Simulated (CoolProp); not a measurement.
A single-stage vapour-compression cycle with the fluid: evaporating at 313.15 K (dew point), condensing at 380.15 K (bubble point), superheat 8 K, subcooling 0 K, compressor efficiency 0.6, no pressure losses. The same conditions are run with several fluids, on thermodynamics alone (safety and materials aside).

Computed with CoolProp (reference Helmholtz-energy equation of state of each fluid (isobutene: Lemmon 2005; n-hexane: Thol 2019; R11: Jacobsen 1992; n-pentane: Thol 2019; R123: Younglove 1994; 1-butene: Lemmon 2005)).

| fluid | cooling COP | pressure ratio | discharge temperature (K) | refrigerating effect (kJ/kg) | volumetric capacity (kJ/m³) |
|---|---|---|---|---|---|
| isobutene | 1.67 | 4.45 | 397.3 | 172 | 1900 |
| n-hexane | 1.93 | 7.88 | 382.0 | 202 | 249 |
| R11 | 2.13 | 5.47 | 419.7 | 117 | 1100 |
| n-pentane | 1.87 | 5.98 | 385.9 | 196 | 642 |
| R123 | 1.96 | 5.93 | 400.1 | 97.5 | 911 |
| 1-butene | 1.72 | 4.45 | 399.6 | 179 | 1920 |
